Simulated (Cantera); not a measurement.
What does this Cantera script print?

```python
import numpy as np
import cantera as ct

gas_names = """
    CL SiC2 SiCL2 Si2C Si
""".split()
cond_names = """
    C(gr) SiC(b)
""".split()


# ... load() reads the species with a 1 bar reference pressure and builds the phases ...
species = {s.name: s for s in load("nasa_gas.yaml", gas_names) + load("nasa_condensed.yaml", cond_names)}
# Each term lists the table entries of one substance; the one whose range holds T is used.
reactions = {
    '2 Cl(g) + SiC2(g) = 2 C + SiCl2(g)':
        [(-2, ['CL']), (-1, ['SiC2']), (2, ['C(gr)']), (1, ['SiCL2'])],
    'Si2C(g) + SiC2(g) = 3 SiC':
        [(-1, ['Si2C']), (-1, ['SiC2']), (3, ['SiC(b)'])],
    '2 SiC = SiC2(g) + Si(g)':
        [(-2, ['SiC(b)']), (1, ['SiC2']), (1, ['Si'])],
}


def pick(names, T):
    return next(species[n] for n in names if species[n].thermo.min_temp <= T <= species[n].thermo.max_temp)


results = []
for label, terms in reactions.items():
    print(label)
    print("     T/K   dH/kJ  dS/(J/K)   dG/kJ   log10 K")
    for T in [300, 1923, 2023, 2123, 2223, 2323, 2423, 2523, 2623, 2723, 2823]:
        used = [(nu, pick(names, T)) for nu, names in terms]
        dH = sum(nu * s.thermo.h(T) for nu, s in used) / 1e6
        dS = sum(nu * s.thermo.s(T) for nu, s in used) / 1e3
        dG = dH - T * dS / 1e3
        logK = -dG * 1e6 / (ct.gas_constant * T * np.log(10))
        results.append((label, T, dH, dS, dG, logK, [s.name for _, s in used]))
        print(f"{T:8g} {dH:8.1f} {dS:8.1f} {dG:8.1f} {logK:8.2f}")
```

It prints:

```
2 Cl(g) + SiC2(g) = 2 C + SiCl2(g)
     T/K   dH/kJ  dS/(J/K)   dG/kJ   log10 K
     300  -1026.3   -274.4   -944.0   164.36
    1923  -1031.0   -286.6   -479.9    13.03
    2023  -1030.6   -286.4   -451.2    11.65
    2123  -1030.1   -286.2   -422.6    10.40
    2223  -1029.7   -286.0   -394.0     9.26
    2323  -1029.3   -285.8   -365.4     8.22
    2423  -1028.8   -285.6   -336.9     7.26
    2523  -1028.4   -285.4   -308.3     6.38
    2623  -1027.9   -285.2   -279.8     5.57
    2723  -1027.5   -285.1   -251.3     4.82
    2823  -1027.1   -284.9   -222.8     4.12
Si2C(g) + SiC2(g) = 3 SiC
     T/K   dH/kJ  dS/(J/K)   dG/kJ   log10 K
     300  -1370.3   -429.3  -1241.5   216.17
    1923  -1327.0   -391.9   -573.4    15.58
    2023  -1323.2   -390.0   -534.3    13.80
    2123  -1319.4   -388.1   -495.4    12.19
    2223  -1315.6   -386.4   -456.7    10.73
    2323  -1311.8   -384.7   -418.1     9.40
    2423  -1308.1   -383.1   -379.7     8.19
    2523  -1304.3   -381.6   -341.5     7.07
    2623  -1300.6   -380.2   -303.4     6.04
    2723  -1297.0   -378.8   -265.5     5.09
    2823  -1293.4   -377.5   -227.7     4.21
2 SiC = SiC2(g) + Si(g)
     T/K   dH/kJ  dS/(J/K)   dG/kJ   log10 K
     300   1211.5    371.6   1100.1  -191.53
    1923   1185.5    351.0    510.5   -13.87
    2023   1183.0    349.8    475.4   -12.28
    2123   1180.6    348.6    440.5   -10.84
    2223   1178.2    347.5    405.7    -9.53
    2323   1175.7    346.4    371.0    -8.34
    2423   1173.3    345.4    336.4    -7.25
    2523   1170.8    344.4    301.9    -6.25
    2623   1168.4    343.5    267.6    -5.33
    2723   1166.0    342.6    233.3    -4.47
    2823   1163.7    341.7    199.0    -3.68
```

Standard-state values (1 bar) from the NASA 1993 polynomials, evaluated with Cantera. Condensed species are held in their standard states even where they would react or evaporate.
